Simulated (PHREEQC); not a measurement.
PHREEQC input (ion-association model, phreeqc.dat):

```
SOLUTION 1
  temp 25
  units mol/kgw
  pH 7 charge
  S(6) 0.665
  K 0.63
  B 0.0052
END
```

Output (species under 1e-08 mol/kgw left out):

```
Initial solution 1.

-----------------------------Solution composition------------------------------

	Elements           Molality       Moles

	B                 5.200e-03   5.200e-03
	K                 6.300e-01   6.300e-01
	S(6)              6.650e-01   6.650e-01

----------------------------Description of solution----------------------------

                                       pH  =   0.749      Charge balance
                                       pe  =   4.000
    Specific Conductance (µS/cm,  25°C)  = 104624
                        Density (g/cm³)  =   1.05526
                               Volume (L)  =   1.03248
                        Activity of water  =   0.975
                 Ionic strength (mol/kgw)  =   9.250e-01
                       Mass of water (kg)  =   1.000e+00
                 Total alkalinity (eq/kg)  =  -7.000e-01
                       Temperature (°C)  =  25.00
                  Electrical balance (eq)  =   1.110e-16
 Percent error, 100*(Cat-|An|)/(Cat+|An|)  =   0.00
                               Iterations  =  10
                                  Total H  = 1.117280e+02
                                  Total O  = 5.818182e+01

----------------------------Distribution of species----------------------------

                                               Log       Log       Log    mole V
   Species          Molality    Activity  Molality  Activity     Gamma  cm³/mol

   H+              2.391e-01   1.782e-01    -0.621    -0.749    -0.128      0.00
   H2O             5.551e+01   9.751e-01     1.744    -0.011     0.000     18.07
B             5.200e-03
   H3BO3           5.200e-03   6.434e-03    -2.284    -2.192     0.092     39.23
K             6.300e-01
   K+              5.558e-01   3.356e-01    -0.255    -0.474    -0.219      9.80
   KSO4-           7.416e-02   4.885e-02    -1.130    -1.311    -0.181     34.98
S(6)          6.650e-01
   HSO4-           4.609e-01   3.590e-01    -0.336    -0.445    -0.109     41.07
   SO4-2           1.300e-01   2.071e-02    -0.886    -1.684    -0.798     18.02
   KSO4-           7.416e-02   4.885e-02    -1.130    -1.311    -0.181     34.98

------------------------------Saturation indices-------------------------------

  Phase               SI** log IAP   log K(298 K,   1 atm)

  H2(g)            -9.55    -12.65   -3.10  H2
  H2O(g)           -1.51     -0.01    1.50  H2O
  O2(g)           -64.21    -67.11   -2.89  O2

**For a gas, SI = log10(fugacity). Fugacity = pressure * phi / 1 atm.
  For ideal gases, phi = 1.
```

No solid was allowed to form. Ionic strength above about 0.7 mol/kgw puts this run outside the model's range. Rows of some solids may be left out of the saturation table. The pe isn't typed and stays at its default of 4, so the indices of metals, sulfur and redox gases mean little.
